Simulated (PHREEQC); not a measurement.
PHREEQC input (ion-association model, wateq4f.dat):

```
SOLUTION 1
  temp 25
  units mmol/kgw
  pH 7 charge
  As(5) 12
  Na 24
END
```

Output (species under 1e-12 mol/kgw left out):

```
Initial solution 1.

-----------------------------Solution composition------------------------------

	Elements           Molality       Moles

	As(5)             1.200e-02   1.200e-02
	Na                2.400e-02   2.400e-02

----------------------------Description of solution----------------------------

                                       pH  =   9.064      Charge balance
                                       pe  =   4.000
                        Activity of water  =   0.999
                 Ionic strength (mol/kgw)  =   3.606e-02
                       Mass of water (kg)  =   1.000e+00
                 Total alkalinity (eq/kg)  =   1.200e-02
                       Temperature (°C)  =  25.00
                  Electrical balance (eq)  =   2.522e-12
 Percent error, 100*(Cat-|An|)/(Cat+|An|)  =   0.00
                               Iterations  =   7
                                  Total H  = 1.110245e+02
                                  Total O  = 5.555423e+01

----------------------------Distribution of species----------------------------

                                               Log       Log       Log    mole V
   Species          Molality    Activity  Molality  Activity     Gamma  cm³/mol

   OH-             1.392e-05   1.159e-05    -4.856    -4.936    -0.079     (0)
   H+              9.958e-10   8.633e-10    -9.002    -9.064    -0.062      0.00
   H2O             5.551e+01   9.994e-01     1.744    -0.000     0.000     18.07
As(5)         1.200e-02
   HAsO4-2         1.184e-02   5.886e-03    -1.927    -2.230    -0.304     (0)
   H2AsO4-         8.746e-05   7.344e-05    -4.058    -4.134    -0.076     (0)
   AsO4-3          7.355e-05   1.526e-05    -4.133    -4.816    -0.683     (0)
   H3AsO4          1.255e-11   1.265e-11   -10.902   -10.898     0.004     (0)
Na            2.400e-02
   Na+             2.400e-02   2.020e-02    -1.620    -1.695    -0.075     (0)

------------------------------Saturation indices-------------------------------

  Phase               SI** log IAP   log K(298 K,   1 atm)

  As2O5(cr)       -30.02    -21.80    8.23  As2O5
  H2(g)           -26.13    -29.28   -3.15  H2
  H2O(g)           -1.51     -0.00    1.51  H2O
  O2(g)           -30.93    -33.83   -2.89  O2

**For a gas, SI = log10(fugacity). Fugacity = pressure * phi / 1 atm.
  For ideal gases, phi = 1.
```

No solid was allowed to form. Rows of some solids may be left out of the saturation table. The pe isn't typed and stays at its default of 4, so the indices of metals, sulfur and redox gases mean little.
